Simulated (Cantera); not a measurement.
An adiabatic, constant-volume homogeneous reactor starts with C2H4 : O2 : N2 = 1 : 1.58 : 14.1 (molar parts), equivalence ratio 1.9, at 1725 K and 0.424 atm. Integrator tolerance rtol = 1e-08.

Cantera simulation using GRI-Mech 3.0 (53 species, 325 reactions); the numbers are that mechanism's predictions, not measurements. GRI-Mech 3.0 was tuned for natural gas; its chemistry of ethylene as a main component is partial and can be far from experiment.

**Question.** What does this change do: constant pressure in place of constant volume?

**Answer.** 
```json
[
 {"quantity": "time of steepest temperature rise", "before": "52.3 µs", "after": "55.9 µs"},
 {"quantity": "temperature at 0.100 s", "before": "2680 K", "after": "2493 K"},
 {"quantity": "equilibrium temperature", "before": "2680 K", "after": "2493 K"},
 {"quantity": "x(C2H4) at 0.100 s", "before": "<1e-12 (gas-phase equilibrium <1e-12)", "after": "<1e-12 (gas-phase equilibrium <1e-12)"},
 {"quantity": "x(O2) at 0.100 s", "before": "0.000180 (gas-phase equilibrium 0.000180)", "after": "5.67e-5 (gas-phase equilibrium 5.67e-5)"},
 {"quantity": "x(CH4) at 0.100 s", "before": "<1e-12 (gas-phase equilibrium <1e-12)", "after": "<1e-12 (gas-phase equilibrium <1e-12)"},
 {"quantity": "x(HO2) at 0.100 s", "before": "6.95e-8 (gas-phase equilibrium 6.95e-8)", "after": "1.66e-8 (gas-phase equilibrium 1.66e-8)"},
 {"quantity": "x(OH) at 0.100 s", "before": "0.00308 (gas-phase equilibrium 0.00308)", "after": "0.00156 (gas-phase equilibrium 0.00156)"}
]
```
